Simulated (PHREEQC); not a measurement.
Dissolve 0.23 mol HF, 0.00032 mol H2SiF6 and 0.25 mol H2SO4 per kg of water at 90 °C. Closed to the air; pH follows from the charge balance.

Model: ion-association model, phreeqc.dat, run in PHREEQC.

Problem. Give the saturation index SI = log(IAP/K) of Chalcedony (SiO2), SiO2(a) (SiO2), Quartz (SiO2), before anything precipitates. Which could form?

Solution. Chalcedony -4.55; SiO2(a) -5.21; Quartz -4.29. All of them are undersaturated. (pH 0.70.)

Constants without temperature data keep their 25 °C values here. SiF6-2 is the database's only silicon fluoride.
